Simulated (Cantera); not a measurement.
Input (Python, Cantera) and output of one run.

```python
import numpy as np
import cantera as ct

gas_names = """
    H ZrO2 H2O2
""".split()
cond_names = """
    Zr(a) Zr(b) Zr(L)
""".split()


# ... load() reads the species with a 1 bar reference pressure and builds the phases ...
species = {s.name: s for s in load("nasa_gas.yaml", gas_names) + load("nasa_condensed.yaml", cond_names)}
# Each term lists the table entries of one substance; the one whose range holds T is used.
reactions = {
    '2 H(g) + ZrO2(g) = Zr + H2O2(g)':
        [(-2, ['H']), (-1, ['ZrO2']), (1, ['Zr(a)', 'Zr(b)', 'Zr(L)']), (1, ['H2O2'])],
}


def pick(names, T):
    return next(species[n] for n in names if species[n].thermo.min_temp <= T <= species[n].thermo.max_temp)


results = []
for label, terms in reactions.items():
    print(label)
    print("     T/K   dH/kJ  dS/(J/K)   dG/kJ   log10 K")
    for T in [1825, 1900, 1975, 2050, 2125, 2200, 2275, 2350, 2425, 2500]:
        used = [(nu, pick(names, T)) for nu, names in terms]
        dH = sum(nu * s.thermo.h(T) for nu, s in used) / 1e6
        dS = sum(nu * s.thermo.s(T) for nu, s in used) / 1e3
        dG = dH - T * dS / 1e3
        logK = -dG * 1e6 / (ct.gas_constant * T * np.log(10))
        results.append((label, T, dH, dS, dG, logK, [s.name for _, s in used]))
        print(f"{T:8g} {dH:8.1f} {dS:8.1f} {dG:8.1f} {logK:8.2f}")
```

Output:

```
2 H(g) + ZrO2(g) = Zr + H2O2(g)
     T/K   dH/kJ  dS/(J/K)   dG/kJ   log10 K
    1825   -291.3   -244.2    154.3    -4.42
    1900   -290.8   -243.9    172.6    -4.74
    1975   -290.2   -243.6    190.9    -5.05
    2050   -289.5   -243.2    209.1    -5.33
    2125   -288.7   -242.9    227.3    -5.59
    2200   -266.5   -232.4    244.8    -5.81
    2275   -265.2   -231.8    262.2    -6.02
    2350   -263.8   -231.2    279.6    -6.21
    2425   -262.4   -230.6    296.9    -6.39
    2500   -261.0   -230.0    314.2    -6.56
```

Source: NASA polynomial tables (part measured, part estimated), evaluated in Cantera. Condensed species are held in their standard states even where they would react or evaporate.
